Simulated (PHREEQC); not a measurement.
1.4 g of hydrous ferric oxide (600 m²/g; 0.2 weak and 0.005 strong sites per Fe, Dzombak-Morel constants, diffuse double layer) in 1 kg of water with 0.1 mol/kgw of an inert sodium salt and 0.00049 mol/kgw CdCl2, at 25 °C; the pH is set by adding NaOH or the inert anion's acid. O2 is buffered at 0.21 atm. No CO2 enters from the air. Nothing may precipitate in this run.

Model: ion-association model, wateq4f.dat, run in PHREEQC.

```json
[
 {"pH": "4", "Cd sorbed (%)": "0.0", "surface charge σ (C/m²)": "0.322", "surface potential ψ (mV)": "146"},
 {"pH": "4.5", "Cd sorbed (%)": "0.3", "surface charge σ (C/m²)": "0.274", "surface potential ψ (mV)": "138"},
 {"pH": "5", "Cd sorbed (%)": "2.2", "surface charge σ (C/m²)": "0.216", "surface potential ψ (mV)": "126"},
 {"pH": "5.5", "Cd sorbed (%)": "8.6", "surface charge σ (C/m²)": "0.161", "surface potential ψ (mV)": "111"},
 {"pH": "6", "Cd sorbed (%)": "16.0", "surface charge σ (C/m²)": "0.114", "surface potential ψ (mV)": "94"},
 {"pH": "6.5", "Cd sorbed (%)": "27.3", "surface charge σ (C/m²)": "0.078", "surface potential ψ (mV)": "76"},
 {"pH": "7", "Cd sorbed (%)": "57.9", "surface charge σ (C/m²)": "0.053", "surface potential ψ (mV)": "59"},
 {"pH": "7.5", "Cd sorbed (%)": "87.8", "surface charge σ (C/m²)": "0.034", "surface potential ψ (mV)": "42"},
 {"pH": "8", "Cd sorbed (%)": "98.0", "surface charge σ (C/m²)": "0.015", "surface potential ψ (mV)": "20"},
 {"pH": "8.5", "Cd sorbed (%)": "99.7", "surface charge σ (C/m²)": "-0.002", "surface potential ψ (mV)": "-3"},
 {"pH": "9", "Cd sorbed (%)": "100.0", "surface charge σ (C/m²)": "-0.020", "surface potential ψ (mV)": "-27"},
 {"pH": "9.5", "Cd sorbed (%)": "100.0", "surface charge σ (C/m²)": "-0.042", "surface potential ψ (mV)": "-50"},
 {"pH": "10", "Cd sorbed (%)": "100.0", "surface charge σ (C/m²)": "-0.070", "surface potential ψ (mV)": "-71"}
]
```
